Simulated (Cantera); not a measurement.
# Dilute partial oxidation

An isothermal, constant-pressure homogeneous reactor starts with 0.219 % C₂H₄, 0.209 % O₂, 99.6 % N₂, equivalence ratio 3.1, at 1475 K and 11.0 bar.

Detailed kinetics in Cantera: GRI-Mech 3.0 (53 species, 325 reactions). GRI-Mech 3.0 was tuned for natural gas; its chemistry of ethylene as a main component is partial and can be far from experiment.

```csv
t (s),x C₂H₄,x O₂,x N₂O,x C₂H,x HO₂,x CH₂O
2.00e-6,0.00219,0.00209,<1e-12,<1e-12,2.30e-11,2.35e-11
6.32e-6,0.00219,0.00209,<1e-12,<1e-12,2.70e-10,2.05e-10
2.00e-5,0.00219,0.00209,<1e-12,<1e-12,5.70e-9,4.06e-9
6.32e-5,0.00216,0.00208,4.68e-10,5.30e-10,2.10e-6,2.10e-6
0.000200,0.000781,0.00118,1.94e-8,4.20e-8,2.30e-6,1.44e-5
0.000632,0.000295,0.000638,2.56e-8,1.23e-8,8.82e-7,5.56e-6
0.00200,0.000108,0.000333,2.29e-8,3.88e-9,3.13e-7,2.28e-6
0.00632,3.65e-5,0.000156,1.23e-8,1.37e-9,9.05e-8,8.94e-7
0.0200,1.31e-5,6.20e-5,2.35e-9,5.33e-10,2.01e-8,3.12e-7
0.0632,6.94e-6,1.93e-5,2.24e-10,2.39e-10,3.43e-9,9.12e-8
0.200,5.87e-6,2.82e-6,2.21e-11,1.52e-10,3.53e-10,2.05e-8
0.632,6.00e-6,2.07e-8,<1e-12,1.37e-10,2.51e-12,8.98e-9
2.00,6.46e-6,<1e-12,<1e-12,1.30e-10,<1e-12,7.18e-9
```
x: mole fraction; the columns are a selection and need not sum to one.

Equilibrium at this temperature and pressure: C₂H₄ 2.85e-9, O₂ <1e-12, N₂O <1e-12, C₂H <1e-12, HO₂ <1e-12, CH₂O 8.64e-11 (gas phase only).
